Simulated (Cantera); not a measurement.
Cantera with NASA thermochemical tables; ideal gases at 1 bar, condensed phases pure. Values are per mole of reaction as written; species without (g) are pure solids or liquids, kept so even where they would boil at 1 bar.

2 TiCl₃ + C₂H₄(g) ⇌ 2 Ti + 2 CHCl₃(g) + H₂(g), with ΔH° = 1185.1 kJ and ΔS° = 284.5 J/K at 300 K.

### Question
How far is the shortcut ΔG° ≈ ΔH°(300 K) − T·ΔS°(300 K) from the full temperature-dependent value at 400, 425, 450, 475, 500, 525, 550 K?

### Answer
```csv
T (K),shortcut (kJ),full (kJ),difference (kJ),difference in log10 K
400,1071.3,1071.7,-0.4,0.05
425,1064.2,1064.8,-0.6,0.07
450,1057.1,1057.9,-0.8,0.09
475,1050.0,1051.0,-1.0,0.11
500,1042.9,1044.2,-1.3,0.13
525,1035.8,1037.3,-1.5,0.15
550,1028.7,1030.5,-1.9,0.18
```
The shortcut ignores the heat-capacity change of the reaction.
